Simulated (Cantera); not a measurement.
Predominance diagram of Al at 700 K against the partial pressures of O2 and N2 (log10, bar). Source: NASA polynomial tables (part measured, part estimated), evaluated in Cantera. Candidates: Al(s), AlN(s), Al2O3(s). Only these pure phases compete in this equilibrium. 

Q: Which phase is stable at these pairs, and which metal-bearing vapour leads over it? (-37.4, 0); (-23.8, -14.5); (0, -20.3); (-20.4, -5.8); (-23.8, -23.2); (-30.6, -14.5); (-44.2, -17.4)

A: 
| log p(O2) | log p(N2) | phase | chief vapour | log p (bar) |
|---|---|---|---|---|
| -37.4 | 0 | Al2O3(s) | Al | -43.8 |
| -23.8 | -14.5 | Al2O3(s) | AlO | -48.9 |
| 0 | -20.3 | Al2O3(s) | AlO2 | -47.0 |
| -20.4 | -5.8 | Al2O3(s) | AlO | -49.8 |
| -23.8 | -23.2 | Al2O3(s) | AlO | -48.9 |
| -30.6 | -14.5 | Al2O3(s) | AlO | -47.2 |
| -44.2 | -17.4 | Al2O3(s) | Al | -38.7 |
